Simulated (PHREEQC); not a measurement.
City or well water: speciation

Synthetic water in mg/kgw, 25 °C, pH 7.28, pe 8.2: Na 77.3; K 95.4; Ca 34.2; Mg 76.4; Cl 36.7; S(6) as SO4 330; Alkalinity as HCO3 335; B 0.186; Si as SiO2 0.184.

Valence states are taken as typed.

All values are PHREEQC results (ion-association model, wateq4f.dat), not measurements.

Problem. Give the saturation index SI = log(IAP/K) of Nahcolite (NaHCO3), Epsomite (MgSO4:7H2O), Brucite (Mg(OH)2), Chalcedony (SiO2), Quartz (SiO2), before anything precipitates. Which could form?

Solution. Nahcolite -4.32; Epsomite -3.48; Brucite -5.10; Chalcedony -1.96; Quartz -1.53. All of them are undersaturated. (pH 7.28.)
